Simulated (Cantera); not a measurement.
Charge: 1 mol CH3SiCl3, 0.015 mol CH4, 530 mol H2.

These are equilibrium values from Cantera (NASA tables, ideal gas, pure condensed phases), not measurements of a reactor. Candidate condensed phases: C, C6H6, C7H8, C8H18, Si, SiC; 109 gas species. The feed counts by its element totals alone. The tables' values for SiCl3 are old estimates. Rates play no part.

Q: What condenses at these points (T in K, P in Pa): (1473, 400); (1773, 25000); (2373, 790); (1673, 6300); (1673, 3200); (1673, 100)?

A: 
| T (K) | P in Pa | condensed phases | Si condensed (%) |
|---|---|---|---|
| 1473 | 400 | C + SiC | 100.0 |
| 1773 | 25000 | SiC | 99.1 |
| 2373 | 790 | gas only | 0.0 |
| 1673 | 6300 | SiC | 99.7 |
| 1673 | 3200 | SiC | 99.7 |
| 1673 | 100 | SiC | 99.3 |
